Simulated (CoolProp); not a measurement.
R1234yf at 298.15 K and 0.398 MPa flows at 2.5 m/s in a round tube of 4.6 mm bore and 1.5 µm roughness, fully developed (64/Re and Nu = 3.66 if laminar; Colebrook and Gnielinski if turbulent). Each further row changes one setting.

The numbers come from the reference Helmholtz-energy equation of state, Lemmon 2022 in CoolProp.

```csv
case,Reynolds number,Darcy friction factor,pressure drop (Pa/m),heat-transfer coefficient (W/(m² K)),mass flow (kg/h)
as stated,18700,0.0270,370,166,3.02
velocity 5 m/s,37300,0.0233,1280,292,6.03
diameter 9.2 mm,37300,0.0228,156,143,12.1
```

Viscosity comes from a separate model (Bell 2016), an estimate that may be off by 10 % or more. Thermal conductivity comes from a separate model (Perkins 2011).
